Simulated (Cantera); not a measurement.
Stirred combustor or abatement burner

A perfectly stirred reactor is fed with 4.46 % C₂H₆, 20.0 % O₂, 75.3 % N₂, 0.214 % H₂, equivalence ratio 0.78, at 510000 Pa; it is adiabatic with a 800 K inlet, and is followed from long to short residence time, starting on the burning branch (τ in s: 0.043, 0.019, 0.0084, 0.0037, 0.0016, 0.00072, 0.00032, 0.00014, 6.2e-05, 2.7e-05, 1.2e-05).

Model: GRI-Mech 3.0 (53 species, 325 reactions), integrated in Cantera.

| τ (s) | T (K) | x C₂H₆ | x O₂ | x HCN | x H | x HCO | x CO₂ |
|---|---|---|---|---|---|---|---|
| 0.043 | 2362 | 7.68e-8 | 0.0402 | 1.14e-7 | 0.000180 | 7.58e-9 | 0.0837 |
| 0.019 | 2363 | 1.71e-7 | 0.0409 | 1.79e-7 | 0.000191 | 1.66e-8 | 0.0835 |
| 0.0084 | 2362 | 3.77e-7 | 0.0417 | 2.46e-7 | 0.000213 | 3.70e-8 | 0.0832 |
| 0.0037 | 2357 | 8.32e-7 | 0.0424 | 3.02e-7 | 0.000260 | 8.31e-8 | 0.0825 |
| 0.0016 | 2344 | 1.84e-6 | 0.0432 | 3.45e-7 | 0.000363 | 1.90e-7 | 0.0812 |
| 0.00072 | 2321 | 3.84e-6 | 0.0442 | 3.77e-7 | 0.000568 | 4.19e-7 | 0.0791 |
| 0.00032 | 2285 | 7.94e-6 | 0.0456 | 4.16e-7 | 0.000955 | 9.44e-7 | 0.0759 |
| 0.00014 | 2235 | 1.65e-5 | 0.0477 | 4.93e-7 | 0.00160 | 2.18e-6 | 0.0715 |
| 6.2e-5 | 2172 | 3.47e-5 | 0.0507 | 6.49e-7 | 0.00249 | 5.01e-6 | 0.0657 |
| 2.7e-5 | 2091 | 8.03e-5 | 0.0554 | 9.69e-7 | 0.00345 | 1.18e-5 | 0.0575 |
| 1.2e-5 | 1976 | 0.000243 | 0.0652 | 1.72e-6 | 0.00364 | 2.80e-5 | 0.0433 |
x: mole fraction; the columns are a selection and need not sum to one.
